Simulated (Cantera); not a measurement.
Cantera run:

```python
import numpy as np
import cantera as ct

gas_names = """
    C CF CF2 CF3 CF4 CH CHF3 CH2 CH2F2 CH3 CH3F CH4 C2 C2F2 C2F4 C2H C2HF C2H2,acetylene C2H2,vinylidene
    C2H3,vinyl C2H4 C2H5 C2H6 C3 C3H3,propargyl C3H4,allene C3H4,propyne C3H4,cyclo- C3H5,allyl
    C3H6,propylene C3H6,cyclo- C3H7,n-propyl C3H7,i-propyl C3H8 C4 C4H2 C4H4,1,3-cyclo- C4H6,butadiene
    C4H6,2-butyne C4H6,cyclo- C4H8,1-butene C4H8,cis2-buten C4H8,tr2-butene C4H8,isobutene C4H8,cyclo-
    C4H9,n-butyl C4H9,i-butyl C4H9,s-butyl C4H9,t-butyl C4H10,isobutane C4H10,n-butane C5 C5H6,1,3cyclo-
    C5H8,cyclo- C5H10,1-pentene C5H10,cyclo- C5H11,pentyl C5H11,t-pentyl C5H12,n-pentane C5H12,i-pentane
    CH3C(CH3)2CH3 C6H2 C6H5,phenyl C6H6 C6H10,cyclo- C6H12,1-hexene C6H12,cyclo- C6H13,n-hexyl
    C7H7,benzyl C7H8 C7H14,1-heptene C7H15,n-heptyl C7H16,n-heptane C8H8,styrene C8H10,ethylbenz
    C8H16,1-octene C8H17,n-octyl C8H18,isooctane C8H18,n-octane C9H19,n-nonyl C10H8,naphthale
    C10H21,n-decyl C12H9,o-bipheny C12H10,bipheny F F2 H HF H2 H2F2 H3F3 H4F4 H5F5 H6F6 H7F7
""".split()
cond_names = """
    C(gr) C6H6(L) C7H8(L) C8H18(L),n-octa
""".split()


def load(file, names, dense=False):
    # The tables refer to 1 bar. Condensed volumes are neglected.
    table = {s.name: s for s in ct.Species.list_from_file(file)}
    out = []
    for n in names:
        d = dict(table[n].input_data)
        d["thermo"] = dict(d["thermo"], **{"reference-pressure": 1e5})
        if dense:
            d["equation-of-state"] = {"model": "constant-volume", "density": "1e6 g/cm^3"}
        out.append(ct.Species.from_dict(d))
    return out


gas = ct.Solution(thermo="ideal-gas", species=load("nasa_gas.yaml", gas_names))
cond = {s.name: ct.Solution(thermo="fixed-stoichiometry", species=[s], name=s.name)
        for s in load("nasa_condensed.yaml", cond_names, dense=True)}
atoms = {
    'CF4': {'C': 1, 'F': 4},
    'CH4': {'C': 1, 'H': 4},
}
top_T = {'C(gr)': 4500}  # K; cautious upper limits of use, not melting points


def equilibrate(T, P, feed):
    n = {}
    for name, mol in feed.items():
        for a, k in atoms[name].items():
            n[a] = n.get(a, 0.0) + k * mol
    gas.TPX = T, P, n
    mass = sum(n.values()) * gas.mean_molecular_weight
    gas.equilibrate("TP")
    valid = [c for c in cond.values() if c.min_temp <= T <= top_T.get(c.name, c.max_temp)]
    mix = ct.Mixture([(gas, mass / gas.mean_molecular_weight)] + [(c, 0.0) for c in valid])
    mix.T, mix.P = T, P
    mix.equilibrate("TP", solver="vcs", rtol=1e-11, max_steps=5000)
    return mix


results = []
feed = {'CF4': 1, 'CH4': 0.052}  # mol
P = 1333.22  # Pa
for T in [2073, 2173, 2273, 2373, 2473, 2573, 2673, 2773, 2873, 2973, 3073, 3173, 3273]:
    mix = equilibrate(T, P, feed)
    results.append((T, P, feed, dict(zip(mix.species_names, mix.species_moles))))

top = {s: max(r[3][s] / sum(r[3][g] for g in gas_names) for r in results) for s in gas_names}
cols = sorted((s for s in top if top[s] > 0.0001), key=lambda s: -top[s])[:7]
seen = [c for c in cond_names if any(r[3].get(c, 0) > 1e-12 for r in results)]
print("log10 of partial pressures in bar; condensed amounts in mol")
print(f"{'T/K':>10s}" + "".join(f"{s[:9]:>10s}" for s in cols + seen))
for T, P, feed, n in results:
    ng = sum(n[g] for g in gas_names)
    print(f"{T:10.4g}" + "".join(f"{np.log10(max(n[s] / ng * P / 1e5, 1e-99)):10.3f}" for s in cols)
          + "".join(f"{n.get(c, 0):10.4g}" for c in seen))
```

Output:

```
log10 of partial pressures in bar; condensed amounts in mol
       T/K         F       CF4       CF2        HF        CF        C3         C     C(gr)
      2073    -3.173    -2.068    -2.734    -2.670    -5.355    -9.804    -9.858   0.02698
      2173    -2.773    -2.163    -2.575    -2.716    -4.990    -9.528    -9.251         0
      2273    -2.431    -2.346    -2.480    -2.799    -4.683    -9.285    -8.700         0
      2373    -2.224    -2.724    -2.394    -2.915    -4.297    -8.431    -7.985         0
      2473    -2.140    -3.328    -2.359    -2.998    -3.880    -7.141    -7.159         0
      2573    -2.110    -4.031    -2.380    -3.032    -3.501    -5.825    -6.355   0.01435
      2673    -2.046    -4.741    -2.529    -3.070    -3.317    -5.213    -5.813    0.1969
      2773    -2.006    -5.477    -2.708    -3.101    -3.166    -4.646    -5.311    0.3367
      2873    -1.986    -6.228    -2.907    -3.126    -3.043    -4.121    -4.843    0.3855
      2973    -1.982    -6.989    -3.124    -3.150    -2.943    -3.632    -4.408    0.2676
      3073    -1.986    -7.774    -3.385    -3.179    -2.900    -3.300    -4.042         0
      3173    -1.978    -8.552    -3.697    -3.203    -2.940    -3.268    -3.792         0
      3273    -1.973    -9.307    -4.008    -3.234    -2.992    -3.269    -3.568         0
```

Equilibrium computed with Cantera from the NASA thermochemical tables; the gas is ideal and each condensed phase is pure. Gases not in the tables: C2F6 and larger saturated fluorocarbons.
